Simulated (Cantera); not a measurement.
Input: 1 mol CHF₃, 1.5 mol HCl, 0.075 mol H₂, held at 2273.15 K and 1.00e-5 bar.

Equilibrium computed with Cantera from the NASA thermochemical tables; the gas is ideal and each condensed phase is pure. Kinetics and transport are ignored.

```
species             before     after
----------------  --------  --------
F                    0.112     0.596
HF                   0.527     0.380
CF                 0.00169   0.00899
Cl                   0.318   0.00561
H                   0.0363   0.00492
HCl                0.00227   5.40e-6
H₂                0.000187   3.42e-6
CF₂                8.12e-5   0.00230
C₂                 8.95e-5   8.95e-5
C₃                 0.00101   0.00101
C                 0.000538  0.000538
C(graphite), mol     0.974     0.954
```
Gas species are given as mole fractions.

Q: Name the change that produced these shifts.
A. temperature from 2273.15 K to 2673.15 K
B. temperature from 2273.15 K to 2573.15 K
C. temperature from 2273.15 K to 1898.15 K
D. HCl from 1.5 to 0.017 mol

A: D, HCl from 1.5 to 0.017 mol
